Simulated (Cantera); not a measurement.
# Adiabatic ignition

An adiabatic, constant-pressure homogeneous reactor starts with CH₃OH : O₂ : N₂ = 1 : 1.58 : 5.94 (molar parts), at 1200 K and 6.51 atm.

Cantera simulation using GRI-Mech 3.0 (53 species, 325 reactions); the numbers are that mechanism's predictions, not measurements. GRI-Mech 3.0 was tuned for natural gas; its chemistry of methanol as a main component is partial and can be far from experiment.

```csv
t (s),T (K),x CH₃OH,x O₂,x CH₂O,x NO₂,x H₂O₂,x CH₃,x C₂H₂
2.00e-6,1200,0.117,0.185,5.87e-8,<1e-12,<1e-12,1.21e-8,<1e-12
6.38e-6,1200,0.117,0.185,2.08e-7,<1e-12,9.47e-12,2.62e-8,<1e-12
2.04e-5,1200,0.117,0.185,7.32e-7,<1e-12,3.56e-10,3.51e-8,<1e-12
6.50e-5,1200,0.117,0.185,2.48e-6,<1e-12,1.05e-8,3.51e-8,<1e-12
0.000208,1200,0.117,0.185,9.02e-6,<1e-12,2.01e-7,3.35e-8,<1e-12
0.000662,1200,0.117,0.185,6.33e-5,<1e-12,2.64e-6,2.93e-8,<1e-12
0.00211,2702,<1e-12,0.0204,5.02e-10,3.41e-7,7.78e-7,<1e-12,<1e-12
0.00675,2689,<1e-12,0.0172,5.23e-10,4.40e-6,6.99e-7,<1e-12,<1e-12
0.0215,2689,<1e-12,0.0172,5.23e-10,4.41e-6,6.99e-7,<1e-12,<1e-12
0.0687,2689,<1e-12,0.0172,5.23e-10,4.41e-6,6.99e-7,<1e-12,<1e-12
0.219,2689,<1e-12,0.0172,5.23e-10,4.41e-6,6.99e-7,<1e-12,<1e-12
0.700,2689,<1e-12,0.0172,5.23e-10,4.41e-6,6.99e-7,<1e-12,<1e-12
```
x: mole fraction; the columns are a selection and need not sum to one.

The time of steepest temperature rise is 2.04 ms and the temperature at 0.700 s is 2689 K. The equilibrium temperature is 2689 K, the x(CH₃OH) at 0.700 s is <1e-12 (gas-phase equilibrium <1e-12) and the x(O₂) at 0.700 s comes out as 0.0172 (gas-phase equilibrium 0.0172). The x(CH₂O) at 0.700 s is 5.23e-10 (gas-phase equilibrium 5.23e-10).
